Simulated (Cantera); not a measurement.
An isothermal, constant-pressure homogeneous reactor starts with C2H4 : O2 : N2 = 0.012 : 0.0076 : 1 (molar parts), equivalence ratio 4.7, at 1500 K and 10.0 bar. Integrator tolerance rtol = 1e-08.

Computed with Cantera and GRI-Mech 3.0 (53 species, 325 reactions). GRI-Mech 3.0 was tuned for natural gas; its chemistry of ethylene as a main component is partial and can be far from experiment. GRI-Mech 3.0 stops at C3 and has no aromatics, soot or wall deposition, so with more carbon than oxygen in the feed, carbon stays in small species such as C2H2 where larger ones or solid carbon would form.

```
quantity                                            before                                     after
----------------  ----------------------------------------  ----------------------------------------
x(C2H4) at 200 s  0.000169 (gas-phase equilibrium 1.28e-5)  0.00116 (gas-phase equilibrium 0.000104)
x(O2) at 200 s       <1e-12 (gas-phase equilibrium <1e-12)     <1e-12 (gas-phase equilibrium <1e-12)
x(HCN) at 200 s    1.27e-6 (gas-phase equilibrium 0.00762)   8.12e-9 (gas-phase equilibrium 0.00367)
x(H2O) at 200 s    1.38e-5 (gas-phase equilibrium 1.18e-7)   0.00252 (gas-phase equilibrium 1.52e-7)
x(CO) at 200 s       0.0146 (gas-phase equilibrium 0.0146)    0.00846 (gas-phase equilibrium 0.0147)
x(N2O) at 200 s      <1e-12 (gas-phase equilibrium <1e-12)     <1e-12 (gas-phase equilibrium <1e-12)
x(CH2O) at 200 s   1.11e-9 (gas-phase equilibrium 1.18e-9)  2.44e-9 (gas-phase equilibrium 8.68e-10)
```

Q: What was changed between the two runs?
(A) C2H4 0.012 to 0.1 parts
(B) temperature 1500 to 1225 K
(C) C2H4 0.012 to 0.087 parts
(D) pressure from 10.0 bar to 5.00 bar

A: B, temperature 1500 to 1225 K
